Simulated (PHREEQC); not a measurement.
Part of a PHREEQC output (ion-association model, wateq4f.dat) (species under 1e-09 mol/kgw left out):

```
Initial solution 1.

-----------------------------Solution composition------------------------------

	Elements           Molality       Moles

	F                 4.500e-04   4.500e-04
	Fe(3)             3.200e-01   3.200e-01
	N(5)              9.600e-01   9.600e-01
	Na                3.200e-01   3.200e-01
	S(6)              1.600e-01   1.600e-01

----------------------------Description of solution----------------------------

                                       pH  =   1.367      Charge balance
                                       pe  =   4.000
                        Activity of water  =   0.971
                 Ionic strength (mol/kgw)  =   1.392e+00
                       Mass of water (kg)  =   1.000e+00
                 Total alkalinity (eq/kg)  =  -6.405e-01
                       Temperature (°C)  =  85.00
                  Electrical balance (eq)  =   1.462e-10
 Percent error, 100*(Cat-|An|)/(Cat+|An|)  =   0.00
                               Iterations  =  14
                                  Total H  = 1.112142e+02
                                  Total O  = 5.912687e+01

----------------------------Distribution of species----------------------------

                                               Log       Log       Log    mole V
   Species          Molality    Activity  Molality  Activity     Gamma  cm³/mol

   H+              6.049e-02   4.300e-02    -1.218    -1.367    -0.148      0.00
   H2O             5.551e+01   9.715e-01     1.744    -0.013     0.000     18.60
F             4.500e-04
   FeF+2           4.493e-04   5.540e-05    -3.347    -4.257    -0.909     (0)
   HF              6.413e-07   8.837e-07    -6.193    -6.054     0.139     (0)
   FeF2+           2.804e-08   1.662e-08    -7.552    -7.779    -0.227     (0)
   F-              8.003e-09   4.161e-09    -8.097    -8.381    -0.284     (0)
Fe(3)         3.200e-01
   FeSO4+          1.113e-01   6.596e-02    -0.953    -1.181    -0.227     (0)
   FeOH+2          8.767e-02   1.081e-02    -1.057    -1.966    -0.909     (0)
   Fe+3            8.445e-02   3.915e-03    -1.073    -2.407    -1.334     (0)
   FeHSO4+2        2.298e-02   1.190e-02    -1.639    -1.924    -0.286     (0)
   Fe2(OH)2+4      5.554e-03   3.992e-04    -2.255    -3.399    -1.143     (0)
   Fe(SO4)2-       1.052e-03   8.922e-04    -2.978    -3.050    -0.071     (0)
   Fe(OH)2+        8.836e-04   5.376e-04    -3.054    -3.270    -0.216     (0)
   FeF+2           4.493e-04   5.540e-05    -3.347    -4.257    -0.909     (0)
   Fe3(OH)4+5      2.734e-05   4.468e-07    -4.563    -6.350    -1.787     (0)
   FeF2+           2.804e-08   1.662e-08    -7.552    -7.779    -0.227     (0)
   Fe(OH)3         1.002e-08   1.380e-08    -7.999    -7.860     0.139     (0)
N(5)          9.600e-01
   NO3-            9.600e-01   4.703e-01    -0.018    -0.328    -0.310     (0)
Na            3.200e-01
   Na+             3.187e-01   2.216e-01    -0.497    -0.654    -0.158     (0)
   NaSO4-          1.274e-03   7.754e-04    -2.895    -3.110    -0.216     (0)
S(6)          1.600e-01
   FeSO4+          1.113e-01   6.596e-02    -0.953    -1.181    -0.227     (0)
   FeHSO4+2        2.298e-02   1.190e-02    -1.639    -1.924    -0.286     (0)
   HSO4-           1.763e-02   1.006e-02    -1.754    -1.997    -0.243     (0)
   SO4-2           4.689e-03   5.086e-04    -2.329    -3.294    -0.965     (0)
   NaSO4-          1.274e-03   7.754e-04    -2.895    -3.110    -0.216     (0)
   Fe(SO4)2-       1.052e-03   8.922e-04    -2.978    -3.050    -0.071     (0)

------------------------------Saturation indices-------------------------------

  Phase               SI** log IAP   log K(358 K,   1 atm)

  Fe(OH)3(a)       -3.24      1.65    4.89  Fe(OH)3
  Goethite          4.45      1.67   -2.78  FeOOH
  H2(g)           -10.73    -14.10   -3.37  H2
  H2O(g)           -0.23     -0.01    0.22  H2O
  Hematite         11.14      3.35   -7.80  Fe2O3
  Jarosite-Na       3.38     -6.34   -9.72  NaFe3(SO4)2(OH)6
  JarositeH         5.10     -7.06  -12.16  (H3O)Fe3(SO4)2(OH)6
  Maghemite        -3.04      3.35    6.39  Fe2O3
  Mirabilite       -5.95     -4.73    1.22  Na2SO4:10H2O
  O2(g)           -44.98    -48.09   -3.11  O2
  Thenardite       -4.35     -4.60   -0.25  Na2SO4

**For a gas, SI = log10(fugacity). Fugacity = pressure * phi / 1 atm.
  For ideal gases, phi = 1.
```

What share of the S does its main species hold, and what mean charge does dissolved S carry?

FeSO4+ holds 70 % of the S; over all its species the charge per S is 0.80.

This is a speciation only: nothing precipitates in the calculation. The solution is supersaturated, for example in Jarosite-Na, Hematite (slow to form), so a real one may precipitate; this is no full list. Caution: at this ionic strength the ion-association model is outside its range; a Pitzer model would be the better tool where its parameters exist. Complexes and solids missing from the database can't appear. At this temperature some constants are extrapolated from 25 °C, and those without enthalpy data are left unchanged. Fluoro complexes past AlF4- and FeF3 are missing from the database. Rows of some solids may be left out of the saturation table. The pe isn't typed and stays at its default of 4, so the indices of metals, sulfur and redox gases mean little. Solids whose constants lack an enthalpy keep their 25 °C log K in the table.
